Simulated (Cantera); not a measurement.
Charge: 1 mol SiC, a varied amount of C, 0.65 mol H2, held at 44.0 Pa.

Points: T (K) = 1800, 1900, 2000, 2100, 2200, 2300, 2400, 2500, 2600, 2700, 2800, 2900, 3000; n(C) (mol) = 0.007, 0.011, 0.018, 0.03, 0.049, 0.079, 0.13.

Cantera's Mixture.equilibrate('TP', solver="vcs", rtol=1e-11, max_steps=5000) on the NASA tables stopped like this:

```
ERROR: FAILURE its = 5001!

*******************************************************************************
CanteraError thrown by MultiPhase::equilibrate:
VCS solver failed. Return code: -1
*******************************************************************************
```

Problem. What got this run through?

Solution. One answer among several that fit: The failure is numerical, not chemical. The same input converged with solver="gibbs", rtol=1e-10, max_steps=50000, and the result passed a check of the equilibrium conditions:
```
   1800      0.007  C(gr) + SiC(b)
   1800      0.011  C(gr) + SiC(b)
   1800      0.018  C(gr) + SiC(b)
   1800       0.03  C(gr) + SiC(b)
   1800      0.049  C(gr) + SiC(b)
   1800      0.079  C(gr) + SiC(b)
   1800       0.13  C(gr) + SiC(b)
   1900      0.007  C(gr) + SiC(b)
   1900      0.011  C(gr) + SiC(b)
   1900      0.018  C(gr) + SiC(b)
   1900       0.03  C(gr) + SiC(b)
   1900      0.049  C(gr) + SiC(b)
   1900      0.079  C(gr) + SiC(b)
   1900       0.13  C(gr) + SiC(b)
   2000      0.007  C(gr) + SiC(b)
   2000      0.011  C(gr) + SiC(b)
   2000      0.018  C(gr) + SiC(b)
   2000       0.03  C(gr) + SiC(b)
   2000      0.049  C(gr) + SiC(b)
   2000      0.079  C(gr) + SiC(b)
   2000       0.13  C(gr) + SiC(b)
   2100      0.007  C(gr) + SiC(b)
   2100      0.011  C(gr) + SiC(b)
   2100      0.018  C(gr) + SiC(b)
   2100       0.03  C(gr) + SiC(b)
   2100      0.049  C(gr) + SiC(b)
   2100      0.079  C(gr) + SiC(b)
   2100       0.13  C(gr) + SiC(b)
   2200      0.007  C(gr) + SiC(b)
   2200      0.011  C(gr) + SiC(b)
   2200      0.018  C(gr) + SiC(b)
   2200       0.03  C(gr) + SiC(b)
   2200      0.049  C(gr) + SiC(b)
   2200      0.079  C(gr) + SiC(b)
   2200       0.13  C(gr) + SiC(b)
   2300      0.007  C(gr) + SiC(b)
   2300      0.011  C(gr) + SiC(b)
   2300      0.018  C(gr) + SiC(b)
   2300       0.03  C(gr) + SiC(b)
   2300      0.049  C(gr) + SiC(b)
   2300      0.079  C(gr) + SiC(b)
   2300       0.13  C(gr) + SiC(b)
   2400      0.007  C(gr)
   2400      0.011  C(gr)
   2400      0.018  C(gr)
   2400       0.03  C(gr)
   2400      0.049  C(gr)
   2400      0.079  C(gr)
   2400       0.13  C(gr)
   2500      0.007  C(gr)
   2500      0.011  C(gr)
   2500      0.018  C(gr)
   2500       0.03  C(gr)
   2500      0.049  C(gr)
   2500      0.079  C(gr)
   2500       0.13  C(gr)
   2600      0.007  C(gr)
   2600      0.011  C(gr)
   2600      0.018  C(gr)
   2600       0.03  C(gr)
   2600      0.049  C(gr)
   2600      0.079  C(gr)
   2600       0.13  C(gr)
   2700      0.007  C(gr)
   2700      0.011  C(gr)
   2700      0.018  C(gr)
   2700       0.03  C(gr)
   2700      0.049  C(gr)
   2700      0.079  C(gr)
   2700       0.13  C(gr)
   2800      0.007  gas only
   2800      0.011  gas only
   2800      0.018  gas only
   2800       0.03  gas only
   2800      0.049  gas only
   2800      0.079  gas only
   2800       0.13  gas only
   2900      0.007  gas only
   2900      0.011  gas only
   2900      0.018  gas only
   2900       0.03  gas only
   2900      0.049  gas only
   2900      0.079  gas only
   2900       0.13  gas only
   3000      0.007  gas only
   3000      0.011  gas only
   3000      0.018  gas only
   3000       0.03  gas only
   3000      0.049  gas only
   3000      0.079  gas only
   3000       0.13  gas only
```

The gas is ideal and each condensed phase is pure.
